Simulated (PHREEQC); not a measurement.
Make-up at 60 °C: 0.068 mol/kgw NaHSO4, 5.8e-05 mol/kgw Na2HPO4 and 5.7e-05 mol/kgw KCl. It is in equilibrium with CO2 at log p = -2 (atm). Otherwise closed; pH follows from the charge balance.

The numbers come from PHREEQC with the ion-association model, phreeqc.dat.

This is a speciation only: nothing precipitates in the calculation.

Question: What pH, specific conductance does the model give?

Answer: pH 1.70; specific conductance 26400 µS/cm.

Question: In which forms is K present?

Answer: K+ 92 %, KSO4- 7.9 % of the K.

Away from 25 °C the constants follow the database's enthalpies or fits; those with neither stay at their 25 °C values.
